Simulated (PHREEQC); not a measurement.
Brine (model solution)

Make-up at 20 °C: 1.3 mol NaBr, 0.0015 mol Na2B4O7 and 4.1 mol KBr per kg of water. Closed to the air; pH follows from the charge balance.

Computed with PHREEQC (Pitzer model, pitzer.dat).

Question: Give the saturation index SI = log(IAP/K) of NaBO2:4H2O (NaBO2:4H2O), Boric_acid,s (B(OH)3), before anything precipitates. Which could form?

Answer: NaBO2:4H2O -3.30; Boric_acid,s -3.10. All of them are undersaturated. (pH 9.53.)

In brines, pH and single-ion activities rest on the MacInnes convention.
